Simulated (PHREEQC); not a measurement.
A solution holds 0.0084 mol H2S, 0.00025 mol NaOH and 0.00065 mol NaAsO2 per kg of water, at 90 °C. Closed to the air; pH follows from the charge balance.

Computed with PHREEQC (ion-association model, wateq4f.dat).

This is a speciation only: nothing precipitates in the calculation.

Q: Order these S species by the share of S that they hold, largest first: As3S4(HS)2-, AsS(OH)(HS)-, HS-, H2S.

A: H2S (78 %), As3S4(HS)2- (11 %), HS- (6.6 %), AsS(OH)(HS)- (4.7 %)

The pH is 5.44 and the ionic strength 0.000904 mol/kgw. At this temperature some constants are extrapolated from 25 °C, and those without enthalpy data are left unchanged. The polysulfide entries of wateq4f.dat were taken out for this run.
